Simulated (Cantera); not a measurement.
## Reactions in the system F-Na-S

Cantera with NASA thermochemical tables; ideal gases at 1 bar, condensed phases pure. Values are per mole of reaction as written; species without (g) are pure solids or liquids, kept so even where they would boil at 1 bar.

Na₂S + 6 F(g) = SF₆(g) + 2 Na

```tsv
T (K)	ΔH° (kJ)	ΔS° (J/K)	ΔG° (kJ)	log10 K	condensed phases
300	-1330.8	-655.0	-1134.3	197.50	Na₂S(s), Na(s)
673	-1338.2	-670.5	-886.9	68.84	Na₂S(s), Na(l)
773	-1340.0	-673.0	-819.7	55.39	Na₂S(s), Na(l)
873	-1341.6	-674.9	-752.3	45.01	Na₂S(s), Na(l)
973	-1343.0	-676.5	-684.8	36.76	Na₂S(s), Na(l)
1073	-1344.5	-678.0	-617.0	30.04	Na₂S(s), Na(l)
1173	-1348.4	-681.4	-549.1	24.45	Na₂S(s), Na(l)
1273	-1357.5	-688.8	-480.6	19.72	Na₂S(s), Na(l)
1373	-1364.8	-694.4	-411.4	15.65	Na₂S(s), Na(l)
1473	-1387.6	-710.1	-341.5	12.11	Na₂S(l), Na(l)
```
